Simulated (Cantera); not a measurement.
Standard-state values (1 bar) from the NASA 1993 polynomials, evaluated with Cantera. Values are per mole of reaction as written; species without (g) are pure solids or liquids, kept so even where they would boil at 1 bar.

Q: Between 300 and 1048 K, where is each reaction favourable under standard conditions?
- 6 Na + 3 S + 4 O₃(g) = 3 Na₂SO₄
- 3 Na₂S + 4 O₃(g) = 3 Na₂SO₄

A: 
- 6 Na + 3 S + 4 O₃(g) = 3 Na₂SO₄: ΔG° is -4457 kJ at 300 K and -3776 kJ at 1048 K; it stays negative (K > 1). ΔH° is -4685 kJ and ΔS° -868 J/K at 1048 K.
- 3 Na₂S + 4 O₃(g) = 3 Na₂SO₄: ΔG° is -3394 kJ at 300 K and -2849 kJ at 1048 K; it stays negative (K > 1). ΔH° is -3556 kJ and ΔS° -675 J/K at 1048 K.
